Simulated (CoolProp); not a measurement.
The fluid at 298.15 K and 1.39 MPa flows at 0.2 m/s in a round tube of 20 mm bore and 0.25 µm roughness, fully developed (64/Re and Nu = 3.66 if laminar; Colebrook and Gnielinski if turbulent). The same conditions are run with several fluids, on thermodynamics alone (safety and materials aside).

Computed with CoolProp (reference Helmholtz-energy equation of state of each fluid (CHF3 (R23): Penoncello 2003; CF4 (R14): Platzer 1990; sulfur hexafluoride: Guder 2009)). The equations of Platzer and Polt are older, rougher fits.

| fluid | Reynolds number | Darcy friction factor | pressure drop (Pa/m) | heat-transfer coefficient (W/(m² K)) | mass flow (kg/h) |
|---|---|---|---|---|---|
| CHF3 (R23) | (withheld) | 0.0297 | (withheld) | (withheld) | 10.0 |
| CF4 (R14) | 11600 | 0.0297 | (withheld) | (withheld) | 11.8 |
| sulfur hexafluoride | 25300 | 0.0245 | 2.44 | (withheld) | (withheld) |

Q: What belongs in the gaps?

A: 
- CHF3 (R23), Reynolds number: 11700
- CHF3 (R23), pressure drop (Pa/m): 1.31
- CHF3 (R23), heat-transfer coefficient (W/(m² K)): 28.4
- CF4 (R14), pressure drop (Pa/m): 1.55
- CF4 (R14), heat-transfer coefficient (W/(m² K)): 29.0
- sulfur hexafluoride, heat-transfer coefficient (W/(m² K)): 48.5
- sulfur hexafluoride, mass flow (kg/h): 22.6

Transport values come from each fluid's own correlations; those of CF4 (R14) are estimates that may be off by 10 % or more.
